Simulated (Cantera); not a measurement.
An adiabatic, constant-volume homogeneous reactor starts with CH₃OH : O₂ : N₂ : H₂O = 1 : 0.75 : 2.82 : 0.41 (molar parts), at 1625 K and 100000 Pa. Integrator tolerance rtol = 1e-08.

Cantera simulation using GRI-Mech 3.0 (53 species, 325 reactions); the numbers are that mechanism's predictions, not measurements. GRI-Mech 3.0 was tuned for natural gas; its chemistry of methanol as a main component is partial and can be far from experiment.

```tsv
quantity	before	after
time of steepest temperature rise	43.6 µs	43.8 µs
temperature at 0.500 s	2792 K	2433 K
equilibrium temperature	2792 K	2433 K
x(CH₃OH) at 0.500 s	<1e-12 (gas-phase equilibrium <1e-12)	<1e-12 (gas-phase equilibrium <1e-12)
x(O₂) at 0.500 s	0.000935 (gas-phase equilibrium 0.000935)	1.05e-5 (gas-phase equilibrium 1.05e-5)
x(H₂O) at 0.500 s	0.248 (gas-phase equilibrium 0.248)	0.197 (gas-phase equilibrium 0.197)
x(CH₂CO) at 0.500 s	<1e-12 (gas-phase equilibrium <1e-12)	<1e-12 (gas-phase equilibrium <1e-12)
x(C₂H₆) at 0.500 s	<1e-12 (gas-phase equilibrium <1e-12)	<1e-12 (gas-phase equilibrium <1e-12)
x(HCO) at 0.500 s	4.71e-7 (gas-phase equilibrium 4.71e-7)	2.42e-7 (gas-phase equilibrium 2.42e-7)
x(H₂O₂) at 0.500 s	1.39e-7 (gas-phase equilibrium 1.39e-7)	5.48e-9 (gas-phase equilibrium 5.48e-9)
```

**Question.** Which change was made?
(A) pressure from 100000 Pa to 44000 Pa
(B) pressure from 100000 Pa to 2100000 Pa
(C) O2 0.75 to 0.49 parts
(D) initial temperature 1625 to 1548 K

**Answer.** C, O2 0.75 to 0.49 parts
